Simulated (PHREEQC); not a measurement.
PHREEQC input (ion-association model, phreeqc.dat):

```
SOLUTION 1
  temp 63
  pressure 100
  units mol/kgw
  pH 7 charge
  F 0.0499
  Si 0.0081
  P 3.5e-05
END
```

Output (species under 1e-08 mol/kgw left out):

```
Initial solution 1.

-----------------------------Solution composition------------------------------

	Elements           Molality       Moles

	F                 4.990e-02   4.990e-02
	P                 3.500e-05   3.500e-05
	Si                8.100e-03   8.100e-03

----------------------------Description of solution----------------------------

                                       pH  =   1.942      Charge balance
                                       pe  =   4.000
    Specific Conductance (µS/cm,  63°C)  = 8156
                        Density (g/cm³)  =   0.98674
                               Volume (L)  =   1.01479
                        Activity of water  =   0.999
                 Ionic strength (mol/kgw)  =   1.915e-02
                       Mass of water (kg)  =   1.000e+00
                 Total alkalinity (eq/kg)  =  -4.994e-02
                       Temperature (°C)  =  63.00
                           Pressure (atm)  = 100.00
                  Electrical balance (eq)  =  -9.368e-17
 Percent error, 100*(Cat-|An|)/(Cat+|An|)  =  -0.00
                               Iterations  =   9
                                  Total H  = 1.110450e+02
                                  Total O  = 5.551382e+01

----------------------------Distribution of species----------------------------

                                               Log       Log       Log    mole V
   Species          Molality    Activity  Molality  Activity     Gamma  cm³/mol

   H+              1.292e-02   1.142e-02    -1.889    -1.942    -0.053      0.00
   H2O             5.551e+01   9.994e-01     1.744    -0.000     0.000     18.27
F             4.990e-02
   HF              1.204e-02   1.210e-02    -1.919    -1.917     0.002     13.73
   SiF6-2          6.233e-03   3.541e-03    -2.205    -2.451    -0.246     43.03
   F-              4.167e-04   3.587e-04    -3.380    -3.445    -0.065     -1.51
   HF2-            2.126e-05   1.837e-05    -4.673    -4.736    -0.063     22.71
P             3.500e-05
   H3PO4           2.354e-05   2.365e-05    -4.628    -4.626     0.002     48.18
   H2PO4-          1.146e-05   9.969e-06    -4.941    -5.001    -0.060     32.05
Si            8.100e-03
   SiF6-2          6.233e-03   3.541e-03    -2.205    -2.451    -0.246     43.03
   H4SiO4          1.867e-03   1.875e-03    -2.729    -2.727     0.002     50.01

------------------------------Saturation indices-------------------------------

  Phase               SI** log IAP   log K(336 K, 100 atm)

  Chalcedony        0.42     -2.73   -3.15  SiO2
  H2(g)           -12.04    -15.22   -3.18  H2
  H2O(g)           -0.62     -0.00    0.62  H2O
  O2(g)           -48.01    -51.14   -3.12  O2
  Quartz            0.74     -2.73   -3.47  SiO2
  SiO2(a)          -0.27     -2.73   -2.46  SiO2

**For a gas, SI = log10(fugacity). Fugacity = pressure * phi / 1 atm.
  For ideal gases, phi = 1.
```

Precipitation was switched off in this run. Saturation is exceeded, for instance for Quartz (slow to form), Chalcedony (slow to form); the values hold only as long as no solid forms. Complexes and solids missing from the database can't appear. Under pressure, the constants of complexes without a molar volume in the database are unreliable. Away from 25 °C the constants follow the database's enthalpies or fits; those with neither stay at their 25 °C values. SiF6-2 is the database's only silicon fluoride. Rows of some solids may be left out of the saturation table. The pe isn't typed and stays at its default of 4, so the indices of metals, sulfur and redox gases mean little. The printed conductance leaves out ions that have no diffusion coefficient in the database. Solids whose constants lack an enthalpy keep their 25 °C log K in the table. Solids without a molar volume get a wrong pressure term in the table.
